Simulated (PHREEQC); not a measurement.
## Reverse-osmosis reject (model solution)

Model water analysis in mg/kgw, 57 °C, pH 6.53, pe 8.7: Na 2210; K 14.3; Ca 0.999; Mg 168; Cl 3130; S(6) as SO4 998; Alkalinity as HCO3 1.43; Pb 3.37; Si as SiO2 90.1; Cd 2.03; Sr 105.

Cl is adjusted to close the charge balance.
Valence states are taken as typed.

Equilibrium calculation in PHREEQC: ion-association model, phreeqc.dat.

Each row changes one thing in this solution. This is a speciation only: nothing precipitates in the calculation.

```
case                                         ionic strength (mol/kgw)  SO4-2 (mol/kgw)  Mg+2 (mol/kgw)  MgSO4 (mol/kgw)  NaSO4- (mol/kgw)  Sr+2 (mol/kgw)  SI of Pb(OH)2 (Pb(OH)2)  SI of SiO2(a) (SiO2)
-------------------------------------------  ------------------------  ---------------  --------------  ---------------  ----------------  --------------  -----------------------  --------------------
as made                                                         0.120          0.00689         0.00493          0.00198           0.00129        0.000987                    +0.03                 -0.34
Sr from 105 to 315 mg/kgw                                       0.126          0.00666         0.00502          0.00188           0.00123         0.00299                    +0.01                 -0.33
pH from 6.53 to 5.53 at the same alkalinity                     0.120          0.00689         0.00493          0.00198           0.00129        0.000987                    -1.97                 -0.33
pH from 6.53 to 6.83 at the same alkalinity                     0.120          0.00689         0.00493          0.00198           0.00129        0.000987                    +0.62                 -0.34
```

Some of these states are supersaturated (in Celestite, Quartz (slow to form), Pb(OH)2, for instance). Constants without temperature data keep their 25 °C values here.
